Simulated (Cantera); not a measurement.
# Reactions in the system C-O-Ti

Standard-state values (1 bar) from the NASA 1993 polynomials, evaluated with Cantera. Values are per mole of reaction as written; species without (g) are pure solids or liquids, kept so even where they would boil at 1 bar. TiC, TiO: taken at fixed stoichiometry.

3 TiO2 ⇌ 3 Ti + 2 O3(g)

| T (K) | ΔH° (kJ) | ΔS° (J/K) | ΔG° (kJ) | log10 K |
|---|---|---|---|---|
| 1200 | 3113.2 | 402.7 | 2629.9 | -114.47 |
| 1225 | 3112.4 | 402.1 | 2619.8 | -111.71 |
| 1250 | 3111.7 | 401.5 | 2609.8 | -109.06 |
| 1275 | 3110.9 | 400.9 | 2599.8 | -106.51 |
| 1300 | 3110.2 | 400.4 | 2589.7 | -104.06 |
| 1325 | 3109.6 | 399.9 | 2579.7 | -101.70 |
| 1350 | 3108.9 | 399.4 | 2569.8 | -99.43 |
| 1375 | 3108.3 | 399.0 | 2559.8 | -97.24 |
| 1400 | 3107.8 | 398.6 | 2549.8 | -95.13 |

7 CO(g) + 11 Ti ⇌ Ti4O7 + 7 TiC

| T (K) | ΔH° (kJ) | ΔS° (J/K) | ΔG° (kJ) | log10 K |
|---|---|---|---|---|
| 1200 | -3912.5 | -1321.3 | -2326.8 | 101.28 |
| 1225 | -3909.6 | -1319.0 | -2293.8 | 97.81 |
| 1250 | -3906.8 | -1316.7 | -2260.9 | 94.48 |
| 1275 | -3904.1 | -1314.6 | -2228.0 | 91.28 |
| 1300 | -3901.4 | -1312.5 | -2195.2 | 88.20 |
| 1325 | -3898.8 | -1310.5 | -2162.4 | 85.24 |
| 1350 | -3896.3 | -1308.6 | -2129.7 | 82.40 |
| 1375 | -3893.8 | -1306.8 | -2096.9 | 79.66 |
| 1400 | -3891.4 | -1305.1 | -2064.3 | 77.02 |

O3(g) + 3 TiO ⇌ 3 TiO2

```csv
T (K),ΔH° (kJ),ΔS° (J/K),ΔG° (kJ),log10 K
1200,-1348.0,-188.4,-1122.0,48.84
1225,-1348.4,-188.7,-1117.2,47.64
1250,-1348.9,-189.1,-1112.5,46.49
1275,-1361.9,-199.4,-1107.7,45.38
1300,-1362.4,-199.8,-1102.7,44.31
1325,-1362.9,-200.2,-1097.7,43.27
1350,-1363.5,-200.6,-1092.7,42.28
1375,-1364.1,-201.0,-1087.7,41.32
1400,-1364.7,-201.5,-1082.7,40.39
```

2 CO2(g) + 2 TiO ⇌ 2 TiC + 3 O2(g)

```json
[
 {"T (K)": "1200", "ΔH° (kJ)": "1494.2", "ΔS° (J/K)": "155.8", "ΔG° (kJ)": "1307.2", "log10 K": "-56.90"},
 {"T (K)": "1225", "ΔH° (kJ)": "1493.5", "ΔS° (J/K)": "155.2", "ΔG° (kJ)": "1303.3", "log10 K": "-55.57"},
 {"T (K)": "1250", "ΔH° (kJ)": "1492.8", "ΔS° (J/K)": "154.7", "ΔG° (kJ)": "1299.5", "log10 K": "-54.30"},
 {"T (K)": "1275", "ΔH° (kJ)": "1483.8", "ΔS° (J/K)": "147.5", "ΔG° (kJ)": "1295.7", "log10 K": "-53.08"},
 {"T (K)": "1300", "ΔH° (kJ)": "1483.0", "ΔS° (J/K)": "147.0", "ΔG° (kJ)": "1292.0", "log10 K": "-51.91"},
 {"T (K)": "1325", "ΔH° (kJ)": "1482.3", "ΔS° (J/K)": "146.4", "ΔG° (kJ)": "1288.3", "log10 K": "-50.79"},
 {"T (K)": "1350", "ΔH° (kJ)": "1481.5", "ΔS° (J/K)": "145.8", "ΔG° (kJ)": "1284.7", "log10 K": "-49.71"},
 {"T (K)": "1375", "ΔH° (kJ)": "1480.8", "ΔS° (J/K)": "145.3", "ΔG° (kJ)": "1281.0", "log10 K": "-48.66"},
 {"T (K)": "1400", "ΔH° (kJ)": "1480.0", "ΔS° (J/K)": "144.7", "ΔG° (kJ)": "1277.4", "log10 K": "-47.66"}
]
```
